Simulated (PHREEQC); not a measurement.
Solution (20 °C): 9.3 mmol/kgw H2SO4, 96 mmol/kgw Fe(NO3)3 and 0.13 mmol/kgw CuSO4. Closed to the air; pH follows from the charge balance.

Equilibrium calculation in PHREEQC: ion-association model, phreeqc.dat.

**Question.** Give the saturation index SI = log(IAP/K) of Goethite (FeOOH), Hematite (Fe2O3), Fe(OH)3(a) (Fe(OH)3), before anything precipitates. Which could form?

**Answer.** Goethite +3.34; Hematite +8.67; Fe(OH)3(a) -2.37. Supersaturated: Goethite, Hematite. (pH 1.58.)

A positive SI says that a solid can form, not how fast.
